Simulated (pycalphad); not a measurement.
Source of the numbers: pycalphad with the COST 507 light-alloy database (1999); pressure 1 atm. The database dates from 1999; later assessments differ in places, in temperatures and in the compounds included. Phase fractions are per mole of atoms.

Give the equilibrium state of Si-0.23Mn (at.%) at 1110 K.

diamond (Si), fraction 0.994, with no Mn at.%; MN11SI19, fraction 0.006, with 36.7 Mn at.%.

Give the equilibrium state of Si-0.23Mn (at.%) at 1430 K.


```
T = 1430.00 K, P = 101325 Pa, N = 1 mol of atoms
G = -53137 J/mol, H = 28794 J/mol, S = 57.29 J/(mol K)  (SER reference)
chemical potentials (J/mol): Si -52924, Mn -145338
phase             fraction      x(Si)      x(Mn)
DIAMOND_A4          0.9928     1.0000       none
LIQUID              0.0072     0.6819     0.3181
```

Database names, with the compositions (at.%) that they take in these runs: MN11SI19: Si 63 Mn 37. DIAMOND_A4 is diamond (Si). An entry "none" or "no" means that the model of the phase leaves that element out.
